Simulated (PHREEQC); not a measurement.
Brine (model solution)

Dissolve 0.095 mol MgCl2, 0.015 mol CaCl2 and 0.27 mol NaCl per kg of water at 25 °C. Closed to the air; pH follows from the charge balance.

Computed with PHREEQC (ion-association model, wateq4f.dat).

Each row changes one thing in this solution. No solid was allowed to form.

| case | MgOH+ (mol/kgw) | SI of Halite (NaCl) | SI of Brucite (Mg(OH)2) |
|---|---|---|---|
| as made | 4.03e-7 | -2.81 | -5.49 |
| CaCl2 replaced by BaCl2 at the same molality | … | -2.81 | -5.48 |
| CaCl2 left out | 4.04e-7 | -2.83 | -5.48 |
| CaCl2 from 0.015 to 0.003 mol/kgw | 4.04e-7 | -2.83 | -5.48 |
| MgCl2 from 0.095 to 0.0095 mol/kgw | … | … | … |

### Question
Some entries are withheld; supply them.

### Answer

- CaCl2 replaced by BaCl2 at the same molality, MgOH+ (mol/kgw): 4.05e-7
- MgCl2 from 0.095 to 0.0095 mol/kgw, MgOH+ (mol/kgw): 9.31e-8
- MgCl2 from 0.095 to 0.0095 mol/kgw, SI of Halite (NaCl): -2.96
- MgCl2 from 0.095 to 0.0095 mol/kgw, SI of Brucite (Mg(OH)2): -5.75
